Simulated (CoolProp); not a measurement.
The fluid at 424.85 K and 1.97 MPa is throttled through a valve to 0.482 MPa with no heat exchange. The same conditions are run with several fluids, on thermodynamics alone (safety and materials aside).

Model: reference Helmholtz-energy equation of state of each fluid (R22: Kamei 1995; ethane: Bücker 2006; R1123: Akasaka 2020; R125: Lemmon 2005; R142b: Lemmon 2006), in CoolProp.

```tsv
fluid	temperature change (K)	final density (kg/m³)
R22	(withheld)	(withheld)
ethane	-6.6	4.22
R1123	(withheld)	11.6
R125	-7.6	(withheld)
R142b	(withheld)	14.9
```

Question: Fill in the missing entries.

Answer: 
- R22, temperature change (K): -12.5
- R22, final density (kg/m³): 12.4
- R1123, temperature change (K): -8.0
- R125, final density (kg/m³): 17.0
- R142b, temperature change (K): -15.3
